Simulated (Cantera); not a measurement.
An isothermal, constant-pressure homogeneous reactor starts with C₂H₆ : O₂ : N₂ = 0.0072 : 0.028 : 1 (molar parts), equivalence ratio 0.90, at 1100 K and 6.90 bar. Integrator tolerance rtol = 1e-08.

Cantera simulation using GRI-Mech 3.0 (53 species, 325 reactions); the numbers are that mechanism's predictions, not measurements. The temperature is held fixed by assumption; the heat of reaction is taken as removed at once.

### Question
What does this change do: temperature 1100 to 1525 K?

### Answer
```
quantity                                             before                                     after
-----------------  ----------------------------------------  ----------------------------------------
x(C₂H₆) at 4.00 s     <1e-12 (gas-phase equilibrium <1e-12)     <1e-12 (gas-phase equilibrium <1e-12)
x(O₂) at 4.00 s     0.00271 (gas-phase equilibrium 0.00269)   0.00269 (gas-phase equilibrium 0.00261)
x(C₂H₄) at 4.00 s     <1e-12 (gas-phase equilibrium <1e-12)     <1e-12 (gas-phase equilibrium <1e-12)
x(C₂H) at 4.00 s      <1e-12 (gas-phase equilibrium <1e-12)     <1e-12 (gas-phase equilibrium <1e-12)
x(CH₂) at 4.00 s      <1e-12 (gas-phase equilibrium <1e-12)     <1e-12 (gas-phase equilibrium <1e-12)
x(NO) at 4.00 s    8.65e-10 (gas-phase equilibrium 1.07e-5)  5.50e-6 (gas-phase equilibrium 0.000171)
```
